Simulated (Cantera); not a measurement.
Cantera run:

```python
import numpy as np
import cantera as ct

gas_names = [...]  # 118 gases of nasa_gas.yaml made of C, Cl, F, H
cond_names = """
    C(gr) C6H6(L) C7H8(L) C8H18(L),n-octa
""".split()


# ... load() reads the species with a 1 bar reference pressure and builds the phases ...
atoms = {
    'C2F6': {'C': 2, 'F': 6},
    'HCl': {'H': 1, 'CL': 1},
}
top_T = {'C(gr)': 4500}  # K; cautious upper limits of use, not melting points


# ... equilibrate(T, P, feed) seeds the gas with the atoms and calls Mixture.equilibrate('TP', solver="vcs", rtol=1e-11, max_steps=5000) ...
results = []
feed = {'C2F6': 1, 'HCl': 0.026}  # mol
T = 2600  # K
P = 133.322  # Pa
mix = equilibrate(T, P, feed)
results.append((T, P, feed, dict(zip(mix.species_names, mix.species_moles))))
x = sorted(zip(gas.X, gas.species_names), reverse=True)
print(f"T = {T:g} K  P = {P:g} Pa  gas = {mix.phase_moles(0):.4g} mol")
print("   x: " + "  ".join(f"{s} {v:.3e}" for v, s in x if v > 1e-06))
print("   condensed (mol): " + ("  ".join(f"{mix.phase(i).name} {mix.phase_moles(i):.4g}"
      for i in range(1, mix.n_phases) if mix.phase_moles(i) > 1e-12) or "none"))
```

Output:

```
T = 2600 K  P = 133.322 Pa  gas = 5.69 mol
   x: F 8.885e-01  CF2 6.101e-02  CF 3.897e-02  CL 4.569e-03  HF 4.554e-03  C3 1.661e-03  C 4.679e-04  C2 1.560e-04  CF3 1.027e-04  CF4 2.040e-05  H 1.520e-05  C2F2 9.246e-06  C5 7.514e-06  C4 1.519e-06
   condensed (mol): C(gr) 1.397
```

Cantera equilibrium calculation (NASA polynomials, part measured and part estimated; ideal gas, pure solids and liquids). The feed counts by its element totals alone.
